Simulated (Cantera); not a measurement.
A perfectly stirred reactor is fed with C₂H₆ : O₂ : N₂ = 1 : 3.61 : 13.6 (molar parts), equivalence ratio 0.97, at 10.0 bar; it is adiabatic with a 300 K inlet, and is followed from long to short residence time, starting on the burning branch (τ in s: 0.35, 0.12, 0.043, 0.015, 0.0054, 0.0019, 0.00067, 0.00024, 8.4e-05).

Model: GRI-Mech 3.0 (53 species, 325 reactions), integrated in Cantera.

**Question.** Predict: blow-out, bracketed by the residence times tried; x(C₂H₆) at τ = 0.350 s; x(O₂) at τ = 0.350 s; x(CH₄) at τ = 0.350 s; x(CH₂O) at τ = 0.350 s; x(C₂H₆) at τ = 5.40 ms; x(O₂) at τ = 5.40 ms; x(CH₄) at τ = 5.40 ms; x(CH₂O) at τ = 5.40 ms; x(C₂H) at τ = 5.40 ms.

**Answer.** 
```
Quantity                                                                          Result
------------------------------------------------  --------------------------------------
blow-out, bracketed by the residence times tried  burning at 84.0 µs, the shortest tried
x(C₂H₆) at τ = 0.350 s                                                           1.34e-8
x(O₂) at τ = 0.350 s                                                             0.00683
x(CH₄) at τ = 0.350 s                                                            5.74e-8
x(CH₂O) at τ = 0.350 s                                                           3.36e-8
x(C₂H₆) at τ = 5.40 ms                                                           8.07e-7
x(O₂) at τ = 5.40 ms                                                             0.00879
x(CH₄) at τ = 5.40 ms                                                            1.99e-6
x(CH₂O) at τ = 5.40 ms                                                           1.54e-6
x(C₂H) at τ = 5.40 ms                                                            2.16e-8
```
